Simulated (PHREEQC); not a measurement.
PHREEQC input (ion-association model, phreeqc.dat):

```
SOLUTION 1
  temp 70
  units mol/kgw
  pH 7 charge
  F 0.03316
  Na 0.024
  Si 0.00036
END
```

Output (species under 1e-10 mol/kgw left out):

```
Initial solution 1.

-----------------------------Solution composition------------------------------

	Elements           Molality       Moles

	F                 3.316e-02   3.316e-02
	Na                2.400e-02   2.400e-02
	Si                3.600e-04   3.600e-04

----------------------------Description of solution----------------------------

                                       pH  =   3.992      Charge balance
                                       pe  =   4.000
    Specific Conductance (µS/cm,  70°C)  = 4851
                        Density (g/cm³)  =   0.97885
                               Volume (L)  =   1.02283
                        Activity of water  =   0.999
                 Ionic strength (mol/kgw)  =   2.426e-02
                       Mass of water (kg)  =   1.000e+00
                 Total alkalinity (eq/kg)  =  -9.160e-03
                       Temperature (°C)  =  70.00
                  Electrical balance (eq)  =  -5.982e-12
 Percent error, 100*(Cat-|An|)/(Cat+|An|)  =  -0.00
                               Iterations  =   8
                                  Total H  = 1.110202e+02
                                  Total O  = 5.550622e+01

----------------------------Distribution of species----------------------------

                                               Log       Log       Log    mole V
   Species          Molality    Activity  Molality  Activity     Gamma  cm³/mol

   H+              1.167e-04   1.018e-04    -3.933    -3.992    -0.059      0.00
   OH-             1.877e-09   1.585e-09    -8.726    -8.800    -0.073     -4.04
   H2O             5.551e+01   9.991e-01     1.744    -0.000     0.000     18.43
F             3.316e-02
   F-              2.250e-02   1.900e-02    -1.648    -1.721    -0.073     -2.01
   HF              6.925e-03   6.964e-03    -2.160    -2.157     0.002     13.74
   HF2-            6.818e-04   5.788e-04    -3.166    -3.237    -0.071     22.66
   SiF6-2          3.591e-04   1.904e-04    -3.445    -3.720    -0.276     43.22
   NaF             2.202e-04   2.214e-04    -3.657    -3.655     0.002      8.31
Na            2.400e-02
   Na+             2.378e-02   2.026e-02    -1.624    -1.693    -0.070      0.09
   NaF             2.202e-04   2.214e-04    -3.657    -3.655     0.002      8.31
Si            3.600e-04
   SiF6-2          3.591e-04   1.904e-04    -3.445    -3.720    -0.276     43.22
   H4SiO4          9.021e-07   9.071e-07    -6.045    -6.042     0.002     49.70

------------------------------Saturation indices-------------------------------

  Phase               SI** log IAP   log K(343 K,   1 atm)

  Chalcedony       -2.94     -6.04   -3.10  SiO2
  H2(g)           -16.17    -19.30   -3.14  H2
  H2O(g)           -0.52     -0.00    0.51  H2O
  O2(g)           -38.07    -41.16   -3.09  O2
  Quartz           -2.64     -6.04   -3.40  SiO2
  SiO2(a)          -3.65     -6.04   -2.39  SiO2

**For a gas, SI = log10(fugacity). Fugacity = pressure * phi / 1 atm.
  For ideal gases, phi = 1.
```

Precipitation was switched off in this run. Complexes and solids missing from the database can't appear. At this temperature some constants are extrapolated from 25 °C, and those without enthalpy data are left unchanged. SiF6-2 is the database's only silicon fluoride. Rows of some solids may be left out of the saturation table. The pe isn't typed and stays at its default of 4, so the indices of metals, sulfur and redox gases mean little. The printed conductance leaves out ions that have no diffusion coefficient in the database. Solids whose constants lack an enthalpy keep their 25 °C log K in the table.
